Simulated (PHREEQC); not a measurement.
PHREEQC input (ion-association model, phreeqc.dat):

```
SOLUTION 1
  temp 25
  units mol/kgw
  pH 7 charge
  F 0.128
  N(-3) 0.009
  Si 0.00024
END
```

Output:

```
Initial solution 1.

-----------------------------Solution composition------------------------------

	Elements           Molality       Moles

	F                 1.280e-01   1.280e-01
	N(-3)             9.000e-03   9.000e-03
	Si                2.400e-04   2.400e-04

----------------------------Description of solution----------------------------

                                       pH  =   2.157      Charge balance
                                       pe  =   4.000
    Specific Conductance (µS/cm,  25°C)  = 3680
                        Density (g/cm³)  =   0.99818
                               Volume (L)  =   1.00455
                        Activity of water  =   0.998
                 Ionic strength (mol/kgw)  =   1.702e-02
                       Mass of water (kg)  =   1.000e+00
                 Total alkalinity (eq/kg)  =  -1.190e-01
                       Temperature (°C)  =  25.00
                  Electrical balance (eq)  =  -1.626e-19
 Percent error, 100*(Cat-|An|)/(Cat+|An|)  =  -0.00
                               Iterations  =  19
                                  Total H  = 1.111665e+02
                                  Total O  = 5.550622e+01

----------------------------Distribution of species----------------------------

                                               Log       Log       Log    mole V
   Species          Molality    Activity  Molality  Activity     Gamma  cm³/mol

   H+              7.776e-03   6.962e-03    -2.109    -2.157    -0.048      0.00
   OH-             1.657e-12   1.450e-12   -11.781   -11.838    -0.058     -4.00
   H2O             5.551e+01   9.976e-01     1.744    -0.001     0.000     18.07
F             1.280e-01
   HF              1.056e-01   1.060e-01    -0.976    -0.975     0.002     12.50
   F-              1.160e-02   1.015e-02    -1.936    -1.994    -0.058     -1.22
   HF2-            4.698e-03   4.128e-03    -2.328    -2.384    -0.056     22.15
   SiF6-2          2.400e-04   1.449e-04    -3.620    -3.839    -0.219     42.94
H(0)          6.835e-16
   H2              3.418e-16   3.431e-16   -15.466   -15.465     0.002     28.61
N(-3)         9.000e-03
   NH4+            9.000e-03   7.837e-03    -2.046    -2.106    -0.060     18.04
   NH3             6.390e-10   6.415e-10    -9.194    -9.193     0.002     24.42
O(0)          0.000e+00
   O2              0.000e+00   0.000e+00   -61.455   -61.453     0.002     30.40
Si            2.400e-04
   SiF6-2          2.400e-04   1.449e-04    -3.620    -3.839    -0.219     42.94
   H4SiO4          3.676e-14   3.691e-14   -13.435   -13.433     0.002     52.08
   H3SiO4-         8.909e-22   7.817e-22   -21.050   -21.107    -0.057     28.07
   H2SiO4-2        1.256e-32   7.638e-33   -31.901   -32.117    -0.216     (0)

------------------------------Saturation indices-------------------------------

  Phase               SI** log IAP   log K(298 K,   1 atm)

  Chalcedony       -9.88    -13.43   -3.55  SiO2
  H2(g)           -12.36    -15.46   -3.10  H2
  H2O(g)           -1.50     -0.00    1.50  H2O
  NH3(g)          -10.99     -9.19    1.80  NH3
  O2(g)           -58.56    -61.45   -2.89  O2
  Quartz           -9.45    -13.43   -3.98  SiO2
  SiO2(a)         -10.72    -13.43   -2.71  SiO2

**For a gas, SI = log10(fugacity). Fugacity = pressure * phi / 1 atm.
  For ideal gases, phi = 1.
```

No solid was allowed to form. SiF6-2 is the database's only silicon fluoride. Rows of some solids may be left out of the saturation table. The pe isn't typed and stays at its default of 4, so the indices of metals, sulfur and redox gases mean little. The printed conductance leaves out ions that have no diffusion coefficient in the database.
